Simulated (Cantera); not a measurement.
An isothermal, constant-pressure homogeneous reactor starts with CH4 : CO2 = 1 : 3.5 (molar parts), at 1748 K and 0.280 bar. Integrator tolerance rtol = 1e-08.

Detailed kinetics in Cantera: GRI-Mech 3.0 (53 species, 325 reactions).

Task: What does this change do: CO2 3.5 to 0.99 parts?

Result: 
```tsv
quantity	before	after
x(CH4) at 80.0 s	1.25e-10 (gas-phase equilibrium 1.35e-10)	0.000422 (gas-phase equilibrium 0.000284)
x(CO2) at 80.0 s	0.201 (gas-phase equilibrium 0.201)	0.000312 (gas-phase equilibrium 1.59e-6)
x(C2H6) at 80.0 s	<1e-12 (gas-phase equilibrium <1e-12)	2.47e-9 (gas-phase equilibrium 1.26e-9)
x(C2H2) at 80.0 s	<1e-12 (gas-phase equilibrium <1e-12)	0.00176 (gas-phase equilibrium 0.00111)
x(H2O2) at 80.0 s	6.40e-12 (gas-phase equilibrium 6.40e-12)	<1e-12 (gas-phase equilibrium <1e-12)
x(CH2O) at 80.0 s	7.14e-9 (gas-phase equilibrium 7.14e-9)	2.92e-8 (gas-phase equilibrium 2.92e-8)
x(O2) at 80.0 s	8.46e-9 (gas-phase equilibrium 8.46e-9)	<1e-12 (gas-phase equilibrium <1e-12)
```
